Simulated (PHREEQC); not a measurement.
PHREEQC input (ion-association model, phreeqc.dat):

```
SOLUTION 1
  temp 25
  units mg/L
  pH 1.91
  pe 8.6
  Na 67.2 charge
  K 37
  Ca 34.3
  Mg 3.11
  Cl 24.9
  S(6) 1430 as SO4
  Mn(2) 0.0954
  N(5) 0.106 as NO3
END
```

Output (species under 1e-08 mol/kgw left out):

```
Initial solution 1.

-----------------------------Solution composition------------------------------

	Elements           Molality       Moles

	Ca                8.572e-04   8.572e-04
	Cl                7.035e-04   7.035e-04
	K                 9.478e-04   9.478e-04
	Mg                1.281e-04   1.281e-04
	Mn(2)             1.739e-06   1.739e-06
	N(5)              1.712e-06   1.712e-06
	Na                7.352e-03   7.352e-03  Charge balance
	S(6)              1.491e-02   1.491e-02

----------------------------Description of solution----------------------------

                                       pH  =   1.910
                                       pe  =   8.600
    Specific Conductance (µS/cm,  25°C)  = 6219
                        Density (g/cm³)  =   0.99838
                               Volume (L)  =   1.00334
                        Activity of water  =   0.999
                 Ionic strength (mol/kgw)  =   3.263e-02
                       Mass of water (kg)  =   1.000e+00
                 Total alkalinity (eq/kg)  =  -2.025e-02
                       Temperature (°C)  =  25.00
                  Electrical balance (eq)  =   2.776e-17
 Percent error, 100*(Cat-|An|)/(Cat+|An|)  =   0.00
                               Iterations  =   8
                                  Total H  = 1.110327e+02
                                  Total O  = 5.556586e+01

----------------------------Distribution of species----------------------------

                                               Log       Log       Log    mole V
   Species          Molality    Activity  Molality  Activity     Gamma  cm³/mol

   H+              1.413e-02   1.230e-02    -1.850    -1.910    -0.060      0.00
   H2O             5.551e+01   9.993e-01     1.744    -0.000     0.000     18.07
Ca            8.572e-04
   Ca+2            5.957e-04   3.135e-04    -3.225    -3.504    -0.279    -17.72
   CaSO4           2.385e-04   2.403e-04    -3.622    -3.619     0.003      7.50
   CaHSO4+         2.299e-05   1.943e-05    -4.638    -4.711    -0.073     (0)
Cl            7.035e-04
   Cl-             7.035e-04   5.916e-04    -3.153    -3.228    -0.075     18.21
K             9.478e-04
   K+              9.203e-04   7.729e-04    -3.036    -3.112    -0.076      9.13
   KSO4-           2.749e-05   2.341e-05    -4.561    -4.631    -0.070     34.25
Mg            1.281e-04
   Mg+2            8.336e-05   4.463e-05    -4.079    -4.350    -0.271    -21.41
   MgSO4           4.477e-05   4.511e-05    -4.349    -4.346     0.003      5.84
Mn(2)         1.739e-06
   Mn+2            1.235e-06   6.605e-07    -5.908    -6.180    -0.272    -19.05
   MnSO4           5.026e-07   5.064e-07    -6.299    -6.296     0.003     22.54
N(5)          1.712e-06
   NO3-            1.712e-06   1.430e-06    -5.766    -5.845    -0.078     29.63
Na            7.352e-03
   Na+             7.197e-03   6.104e-03    -2.143    -2.214    -0.071     -1.27
   NaSO4-          1.549e-04   1.319e-04    -3.810    -3.880    -0.070     15.05
S(6)          1.491e-02
   SO4-2           8.320e-03   4.311e-03    -2.080    -2.365    -0.285     15.07
   HSO4-           6.101e-03   5.157e-03    -2.215    -2.288    -0.073     40.41
   CaSO4           2.385e-04   2.403e-04    -3.622    -3.619     0.003      7.50
   NaSO4-          1.549e-04   1.319e-04    -3.810    -3.880    -0.070     15.05
   MgSO4           4.477e-05   4.511e-05    -4.349    -4.346     0.003      5.84
   KSO4-           2.749e-05   2.341e-05    -4.561    -4.631    -0.070     34.25
   CaHSO4+         2.299e-05   1.943e-05    -4.638    -4.711    -0.073     (0)
   MnSO4           5.026e-07   5.064e-07    -6.299    -6.296     0.003     22.54

------------------------------Saturation indices-------------------------------

  Phase               SI** log IAP   log K(298 K,   1 atm)

  Gypsum           -1.29     -5.87   -4.58  CaSO4:2H2O
  H2(g)           -21.07    -24.17   -3.10  H2
  H2O(g)           -1.50     -0.00    1.50  H2O
  Halite           -7.01     -5.44    1.57  NaCl
  Hausmannite     -47.09     13.94   61.03  Mn3O4
  Manganite       -17.19      8.15   25.34  MnOOH
  O2(g)           -41.15    -44.04   -2.89  O2
  Pyrochroite     -17.56     -2.36   15.20  Mn(OH)2
  Pyrolusite      -22.72     18.66   41.38  MnO2:H2O
  Sylvite          -7.24     -6.34    0.90  KCl

**For a gas, SI = log10(fugacity). Fugacity = pressure * phi / 1 atm.
  For ideal gases, phi = 1.
```

No solid was allowed to form. Species that the database lacks are ignored. Rows of some solids may be left out of the saturation table.
